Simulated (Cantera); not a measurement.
**Ignition delay**

Mixture: 9.59 % C2H4, 13.7 % O2, 76.7 % N2, equivalence ratio 2.1, at 4.93 atm, adiabatic and at constant pressure. Ignition delay is the time to a rise of 400 K.

Computed with Cantera and GRI-Mech 3.0 (53 species, 325 reactions). GRI-Mech 3.0 was tuned for natural gas; its chemistry of ethylene as a main component is partial and can be far from experiment.

```tsv
T0 (K)	delay (ms)
1025	97.8
1075	28.9
1125	7.69
1175	1.88
1225	0.490
1275	0.150
1325	0.0542
```

The apparent activation energy between 1225 and 1325 K is 300 kJ/mol.
